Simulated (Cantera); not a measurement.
**SiH4 + C2H2 + H2 (silicon carbide growth)**

A closed system holds: 1 mol SiH4, a varied amount of C2H2, 12 mol H2, at 0.0830 bar.

Cantera equilibrium calculation (NASA polynomials, part measured and part estimated; ideal gas, pure solids and liquids). Candidate condensed phases: C, C6H6, C7H8, C8H18, Si, SiC; 87 gas species. Mutual solubility and eutectic melting of coexisting phases are not modelled. The numbers say what is thermodynamically allowed, not how fast it happens.

Map the stable condensed phases over T = 1152, 1252, 1352, 1452, 1552, 1652, 1752, 1852, 1952, 2052 °C and n(C2H2) in mol = 0.12, 0.17, 0.22, 0.26, 0.31, 0.36, 0.41, 0.46, 0.51, 0.56.


```
T in °C \ n(C2H2) in mol
         0.12 0.17 0.22 0.26 0.31 0.36 0.41 0.46 0.51 0.56
   2052     A    A    A    A    A    A    B    B    B    C
   1952     A    A    A    A    A    A    A    B    B    C
   1852     A    A    A    A    A    A    A    A    B    C
   1752     A    A    A    A    A    A    A    A    B    C
   1652     A    A    A    A    A    A    A    A    C    C
   1552     A    A    A    A    A    A    A    A    C    C
   1452     A    A    A    A    A    A    A    A    C    C
   1352     A    A    A    A    A    A    A    A    C    C
   1252     A    A    A    A    A    A    A    A    C    C
   1152     A    A    A    A    A    A    A    A    C    C
```
A: Si + SiC; B: SiC; C: C + SiC.
